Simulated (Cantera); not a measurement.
Charge: 1 mol CuO, 3.8 mol CO, 5.9 mol N2, 0.43 mol C, at 1975 K and 100000 Pa.

Method: chemical equilibrium by Gibbs-energy minimisation in Cantera with the NASA 1993 tables (ideal gas, pure condensed phases). Candidate condensed phases: C, Cu, CuO, Cu2O; 27 gas species. The numbers say what is thermodynamically allowed, not how fast it happens.

Base state: N2 0.580, CO 0.360, CO2 0.0561, Cu 0.00340, Cu2 1.29e-5 (mole fractions); condensed: Cu(l).

What changes in the equilibrium state with this change: C from 0.43 to 0.85 mol?


```csv
species,before,after
N2,0.580,0.557
CO,0.360,0.425
CO2,0.0561,0.0142
Cu,0.00340,0.00340
Cu2,1.29e-5,1.29e-5
"Cu(l), mol",0.965,0.964
```
